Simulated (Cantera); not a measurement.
Cantera with NASA thermochemical tables; ideal gases at 1 bar, condensed phases pure. Values are per mole of reaction as written; species without (g) are pure solids or liquids, kept so even where they would boil at 1 bar.

Problem. Between 300 and 648 K, where is each reaction favourable under standard conditions?
- N2(g) + SrCl2 + 4 H2(g) ⇌ Sr + 2 NH4Cl

Solution. 
- N2(g) + SrCl2 + 4 H2(g) ⇌ Sr + 2 NH4Cl: ΔG° is 375 kJ at 300 K and 576 kJ at 648 K; it stays positive (K < 1). ΔH° is 207 kJ and ΔS° -570 J/K at 648 K.
